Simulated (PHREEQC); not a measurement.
Part of a PHREEQC output (ion-association model, phreeqc.dat) (species under 1e-09 mol/kgw left out):

```
Initial solution 1.

-----------------------------Solution composition------------------------------

	Elements           Molality       Moles

	B                 2.600e-03   2.600e-03
	F                 5.944e-01   5.944e-01
	Si                7.900e-02   7.900e-02

----------------------------Description of solution----------------------------

                                       pH  =   0.893      Charge balance
                                       pe  =   4.000
    Specific Conductance (µS/cm,  25°C)  = 43863
                        Density (g/cm³)  =   1.00594
                               Volume (L)  =   1.00783
                        Activity of water  =   0.994
                 Ionic strength (mol/kgw)  =   2.408e-01
                       Mass of water (kg)  =   1.000e+00
                 Total alkalinity (eq/kg)  =  -5.944e-01
                       Temperature (°C)  =  25.00
                  Electrical balance (eq)  =  -4.629e-12
 Percent error, 100*(Cat-|An|)/(Cat+|An|)  =  -0.00
                               Iterations  =   9
                                  Total H  = 1.112831e+02
                                  Total O  = 5.550623e+01

----------------------------Distribution of species----------------------------

                                               Log       Log       Log    mole V
   Species          Molality    Activity  Molality  Activity     Gamma  cm³/mol

   H+              1.618e-01   1.279e-01    -0.791    -0.893    -0.102      0.00
   H2O             5.551e+01   9.940e-01     1.744    -0.003     0.000     18.07
B             2.600e-03
   BF4-            2.592e-03   1.917e-03    -2.586    -2.717    -0.131     (0)
   BF3OH-          8.274e-06   6.119e-06    -5.082    -5.213    -0.131     (0)
   BF2(OH)2-       9.814e-08   7.258e-08    -7.008    -7.139    -0.131     (0)
   H3BO3           3.504e-08   3.704e-08    -7.455    -7.431     0.024     39.23
F             5.944e-01
   HF              1.084e-01   1.146e-01    -0.965    -0.941     0.024     12.50
   SiF6-2          7.900e-02   2.204e-02    -1.102    -1.657    -0.554     44.30
   BF4-            2.592e-03   1.917e-03    -2.586    -2.717    -0.131     (0)
   F-              8.637e-04   5.975e-04    -3.064    -3.224    -0.160     -0.88
   HF2-            3.553e-04   2.628e-04    -3.449    -3.580    -0.131     22.49
   BF3OH-          8.274e-06   6.119e-06    -5.082    -5.213    -0.131     (0)
   BF2(OH)2-       9.814e-08   7.258e-08    -7.008    -7.139    -0.131     (0)
Si            7.900e-02
   SiF6-2          7.900e-02   2.204e-02    -1.102    -1.657    -0.554     44.30
   H4SiO4          1.104e-09   1.167e-09    -8.957    -8.933     0.024     52.08

------------------------------Saturation indices-------------------------------

  Phase               SI** log IAP   log K(298 K,   1 atm)

  Chalcedony       -5.38     -8.93   -3.55  SiO2
  H2(g)            -9.84    -12.94   -3.10  H2
  H2O(g)           -1.51     -0.00    1.50  H2O
  O2(g)           -63.62    -66.51   -2.89  O2
  Quartz           -4.95     -8.93   -3.98  SiO2
  SiO2(a)          -6.22     -8.93   -2.71  SiO2

**For a gas, SI = log10(fugacity). Fugacity = pressure * phi / 1 atm.
  For ideal gases, phi = 1.
```

Question: What share of the F does its main species hold, and what mean charge does dissolved F carry?

Answer: SiF6-2 holds 80 % of the F; over all its species the charge per F is -0.27.

Precipitation was switched off in this run. SiF6-2 is the database's only silicon fluoride. Real BF4- forms and hydrolyses slowly; the run takes it at equilibrium. Rows of some solids may be left out of the saturation table. The pe isn't typed and stays at its default of 4, so the indices of metals, sulfur and redox gases mean little. The printed conductance leaves out ions that have no diffusion coefficient in the database.
